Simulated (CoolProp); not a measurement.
A single-stage vapour-compression cycle with the fluid: evaporating at 217.15 K (dew point), condensing at 272.15 K (bubble point), superheat 10 K, subcooling 5 K, compressor efficiency 0.8, no pressure losses. The same conditions are run with several fluids, on thermodynamics alone (safety and materials aside).

The numbers come from the reference Helmholtz-energy equation of state of each fluid (R22: Kamei 1995; CH3F (R41): Lemmon 2006; R407C: Lemmon 2003; hydrogen chloride: Thol 2018; R1123: Akasaka 2020; R124: de Vries 1995) in CoolProp. Blends and air are pseudo-pure fits.

```
fluid              cooling COP  pressure ratio  discharge temperature (K)  refrigerating effect (kJ/kg)  volumetric capacity (kJ/m³)
-----------------  -----------  --------------  -------------------------  ----------------------------  ---------------------------
R22                       2.58            10.3                      350.0                           193                          423
CH3F (R41)                2.35            6.57                      371.6                           354                         2070
R407C                     2.22            15.5                      342.8                           194                          319
hydrogen chloride         2.31            6.10                      411.7                           329                         2810
R1123                     2.48            7.99                      318.7                           161                          958
R124                      2.63            15.4                      308.0                           140                          103
```
